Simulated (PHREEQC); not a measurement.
4.6 g of hydrous ferric oxide (600 m²/g; 0.2 weak and 0.005 strong sites per Fe, Dzombak-Morel constants, diffuse double layer) in 1 kg of water with 0.3 mol/kgw of an inert sodium salt and 0.0016 mol/kgw CuSO4 and 0.0018 mol/kgw CdCl2, at 25 °C; the pH is set by adding NaOH or the inert anion's acid. Oxygen is held at 0.21 atm. CO2 from the air is kept out. Nothing may precipitate in this run.

The numbers come from PHREEQC with the ion-association model, wateq4f.dat.

```csv
pH,S sorbed (%),Cu sorbed (%),Cd sorbed (%)
4,94.8,14.0,0.0
5,89.8,82.2,0.4
5.5,82.2,97.3,2.6
6,68.5,99.6,12.2
7,34.4,100.0,70.5
8,7.0,100.0,97.9
8.5,1.6,99.9,99.6
9,0.3,99.9,99.9
10,0.0,99.5,100.0
```

Species that the database lacks are ignored. The database's constant for dissolved Cu(OH)2 is higher than later reviews accept.
